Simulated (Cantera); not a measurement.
A Cantera script and what it prints.

```python
import numpy as np
import cantera as ct

gas_names = """
    H HNO HNO2 HNO3 HO2 H2 H2O H2O2 N NH NH2 NH3 NH2OH NO NO2 NO3 N2 N2H2 N2H4 N2O O OH O2 O3 Si SiH
    SiH2 SiH3 SiH4 SiN SiO SiO2 Si2 Si2N Si3
""".split()
cond_names = """
    H2O(s) H2O(L) Si(cr) Si(L) SiO2(Lqz) SiO2(hqz) SiO2(L) Si2N2O(s) Si3N4(a)
""".split()


def load(file, names, dense=False):
    # The tables refer to 1 bar. Condensed volumes are neglected.
    table = {s.name: s for s in ct.Species.list_from_file(file)}
    out = []
    for n in names:
        d = dict(table[n].input_data)
        d["thermo"] = dict(d["thermo"], **{"reference-pressure": 1e5})
        if dense:
            d["equation-of-state"] = {"model": "constant-volume", "density": "1e6 g/cm^3"}
        out.append(ct.Species.from_dict(d))
    return out


gas = ct.Solution(thermo="ideal-gas", species=load("nasa_gas.yaml", gas_names))
cond = {s.name: ct.Solution(thermo="fixed-stoichiometry", species=[s], name=s.name)
        for s in load("nasa_condensed.yaml", cond_names, dense=True)}
atoms = {
    'Si3N4': {'Si': 3, 'N': 4},
    'H2O': {'H': 2, 'O': 1},
    'H2': {'H': 2},
    'O2': {'O': 2},
}
top_T = {'Si2N2O(s)': 2100, 'Si3N4(a)': 2400}  # K; cautious upper limits of use, not melting points


def equilibrate(T, P, feed):
    n = {}
    for name, mol in feed.items():
        for a, k in atoms[name].items():
            n[a] = n.get(a, 0.0) + k * mol
    gas.TPX = T, P, n
    mass = sum(n.values()) * gas.mean_molecular_weight
    gas.equilibrate("TP")
    valid = [c for c in cond.values() if c.min_temp <= T <= top_T.get(c.name, c.max_temp)]
    mix = ct.Mixture([(gas, mass / gas.mean_molecular_weight)] + [(c, 0.0) for c in valid])
    mix.T, mix.P = T, P
    mix.equilibrate("TP", solver="vcs", rtol=1e-11, max_steps=5000)
    return mix


results = []
P = 10000  # Pa
for T in [1100, 1200, 1300, 1400, 1500, 1600, 1700, 1800, 1900, 2000, 2100, 2200]:
    for m in [0.16, 0.3, 0.44, 0.58, 0.72, 0.86, 1, 1.1, 1.3, 1.4, 1.6, 1.7, 1.8]:
        feed = {'Si3N4': 1, 'H2O': m, 'H2': 100, 'O2': 0.41}  # mol
        mix = equilibrate(T, P, feed)
        results.append((T, P, feed, dict(zip(mix.species_names, mix.species_moles))))

for T, P, feed, n in results:
    print(f"{T:7g} {feed['H2O']:10.4g}  " + (" + ".join(c for c in cond_names if n.get(c, 0) > 1e-12) or "gas only"))
```

Output:

```
   1100       0.16  Si2N2O(s) + Si3N4(a)
   1100        0.3  Si2N2O(s) + Si3N4(a)
   1100       0.44  Si2N2O(s) + Si3N4(a)
   1100       0.58  Si2N2O(s) + Si3N4(a)
   1100       0.72  SiO2(hqz) + Si2N2O(s)
   1100       0.86  SiO2(hqz) + Si2N2O(s)
   1100          1  SiO2(hqz) + Si2N2O(s)
   1100        1.1  SiO2(hqz) + Si2N2O(s)
   1100        1.3  SiO2(hqz) + Si2N2O(s)
   1100        1.4  SiO2(hqz) + Si2N2O(s)
   1100        1.6  SiO2(hqz) + Si2N2O(s)
   1100        1.7  SiO2(hqz) + Si2N2O(s)
   1100        1.8  SiO2(hqz) + Si2N2O(s)
   1200       0.16  Si2N2O(s) + Si3N4(a)
   1200        0.3  Si2N2O(s) + Si3N4(a)
   1200       0.44  Si2N2O(s) + Si3N4(a)
   1200       0.58  Si2N2O(s) + Si3N4(a)
   1200       0.72  SiO2(hqz) + Si2N2O(s)
   1200       0.86  SiO2(hqz) + Si2N2O(s)
   1200          1  SiO2(hqz) + Si2N2O(s)
   1200        1.1  SiO2(hqz) + Si2N2O(s)
   1200        1.3  SiO2(hqz) + Si2N2O(s)
   1200        1.4  SiO2(hqz) + Si2N2O(s)
   1200        1.6  SiO2(hqz) + Si2N2O(s)
   1200        1.7  SiO2(hqz) + Si2N2O(s)
   1200        1.8  SiO2(hqz) + Si2N2O(s)
   1300       0.16  Si2N2O(s) + Si3N4(a)
   1300        0.3  Si2N2O(s) + Si3N4(a)
   1300       0.44  Si2N2O(s) + Si3N4(a)
   1300       0.58  Si2N2O(s) + Si3N4(a)
   1300       0.72  SiO2(hqz) + Si2N2O(s)
   1300       0.86  SiO2(hqz) + Si2N2O(s)
   1300          1  SiO2(hqz) + Si2N2O(s)
   1300        1.1  SiO2(hqz) + Si2N2O(s)
   1300        1.3  SiO2(hqz) + Si2N2O(s)
   1300        1.4  SiO2(hqz) + Si2N2O(s)
   1300        1.6  SiO2(hqz) + Si2N2O(s)
   1300        1.7  SiO2(hqz) + Si2N2O(s)
   1300        1.8  SiO2(hqz) + Si2N2O(s)
   1400       0.16  Si2N2O(s) + Si3N4(a)
   1400        0.3  Si2N2O(s) + Si3N4(a)
   1400       0.44  Si2N2O(s) + Si3N4(a)
   1400       0.58  Si2N2O(s) + Si3N4(a)
   1400       0.72  SiO2(hqz) + Si2N2O(s)
   1400       0.86  SiO2(hqz) + Si2N2O(s)
   1400          1  SiO2(hqz) + Si2N2O(s)
   1400        1.1  SiO2(hqz) + Si2N2O(s)
   1400        1.3  SiO2(hqz) + Si2N2O(s)
   1400        1.4  SiO2(hqz) + Si2N2O(s)
   1400        1.6  SiO2(hqz) + Si2N2O(s)
   1400        1.7  SiO2(hqz) + Si2N2O(s)
   1400        1.8  SiO2(hqz) + Si2N2O(s)
   1500       0.16  Si2N2O(s) + Si3N4(a)
   1500        0.3  Si2N2O(s) + Si3N4(a)
   1500       0.44  Si2N2O(s) + Si3N4(a)
   1500       0.58  Si2N2O(s) + Si3N4(a)
   1500       0.72  SiO2(hqz) + Si2N2O(s)
   1500       0.86  SiO2(hqz) + Si2N2O(s)
   1500          1  SiO2(hqz) + Si2N2O(s)
   1500        1.1  SiO2(hqz) + Si2N2O(s)
   1500        1.3  SiO2(hqz) + Si2N2O(s)
   1500        1.4  SiO2(hqz) + Si2N2O(s)
   1500        1.6  SiO2(hqz) + Si2N2O(s)
   1500        1.7  SiO2(hqz) + Si2N2O(s)
   1500        1.8  SiO2(hqz) + Si2N2O(s)
   1600       0.16  Si2N2O(s) + Si3N4(a)
   1600        0.3  Si2N2O(s) + Si3N4(a)
   1600       0.44  Si2N2O(s) + Si3N4(a)
   1600       0.58  Si2N2O(s) + Si3N4(a)
   1600       0.72  Si2N2O(s)
   1600       0.86  SiO2(hqz) + Si2N2O(s)
   1600          1  SiO2(hqz) + Si2N2O(s)
   1600        1.1  SiO2(hqz) + Si2N2O(s)
   1600        1.3  SiO2(hqz) + Si2N2O(s)
   1600        1.4  SiO2(hqz) + Si2N2O(s)
   1600        1.6  SiO2(hqz) + Si2N2O(s)
   1600        1.7  SiO2(hqz) + Si2N2O(s)
   1600        1.8  SiO2(hqz) + Si2N2O(s)
   1700       0.16  Si(L) + Si2N2O(s)
   1700        0.3  Si(L) + Si2N2O(s)
   1700       0.44  Si(L) + Si2N2O(s)
   1700       0.58  Si(L) + Si2N2O(s)
   1700       0.72  Si(L) + Si2N2O(s)
   1700       0.86  Si2N2O(s)
   1700          1  Si2N2O(s)
   1700        1.1  Si2N2O(s)
   1700        1.3  Si2N2O(s)
   1700        1.4  Si2N2O(s)
   1700        1.6  Si2N2O(s)
   1700        1.7  Si2N2O(s)
   1700        1.8  Si2N2O(s)
   1800       0.16  Si(L)
   1800        0.3  Si(L)
   1800       0.44  Si(L)
   1800       0.58  Si(L)
   1800       0.72  Si(L)
   1800       0.86  Si(L) + Si2N2O(s)
   1800          1  Si(L) + Si2N2O(s)
   1800        1.1  Si(L) + Si2N2O(s)
   1800        1.3  Si(L) + Si2N2O(s)
   1800        1.4  Si(L) + Si2N2O(s)
   1800        1.6  Si(L) + Si2N2O(s)
   1800        1.7  Si(L) + Si2N2O(s)
   1800        1.8  Si2N2O(s)
   1900       0.16  Si(L)
   1900        0.3  Si(L)
   1900       0.44  Si(L)
   1900       0.58  Si(L)
   1900       0.72  Si(L)
   1900       0.86  Si(L)
   1900          1  Si(L)
   1900        1.1  Si(L)
   1900        1.3  Si(L)
   1900        1.4  Si(L)
   1900        1.6  Si(L)
   1900        1.7  Si(L)
   1900        1.8  Si(L)
   2000       0.16  Si(L)
   2000        0.3  Si(L)
   2000       0.44  Si(L)
   2000       0.58  Si(L)
   2000       0.72  Si(L)
   2000       0.86  Si(L)
   2000          1  Si(L)
   2000        1.1  Si(L)
   2000        1.3  Si(L)
   2000        1.4  Si(L)
   2000        1.6  Si(L)
   2000        1.7  Si(L)
   2000        1.8  Si(L)
   2100       0.16  Si(L)
   2100        0.3  Si(L)
   2100       0.44  Si(L)
   2100       0.58  Si(L)
   2100       0.72  Si(L)
   2100       0.86  Si(L)
   2100          1  Si(L)
   2100        1.1  Si(L)
   2100        1.3  Si(L)
   2100        1.4  Si(L)
   2100        1.6  Si(L)
   2100        1.7  Si(L)
   2100        1.8  Si(L)
   2200       0.16  Si(L)
   2200        0.3  Si(L)
   2200       0.44  Si(L)
   2200       0.58  Si(L)
   2200       0.72  Si(L)
   2200       0.86  Si(L)
   2200          1  Si(L)
   2200        1.1  Si(L)
   2200        1.3  Si(L)
   2200        1.4  Si(L)
   2200        1.6  Si(L)
   2200        1.7  gas only
   2200        1.8  gas only
```

These are equilibrium values from Cantera (NASA tables, ideal gas, pure condensed phases), not measurements of a reactor. Mutual solubility and eutectic melting of coexisting phases are not modelled. The tables hold silica as quartz up to 1696 K and as liquid above; real silica turns to tridymite and cristobalite and melts near 1996 K.
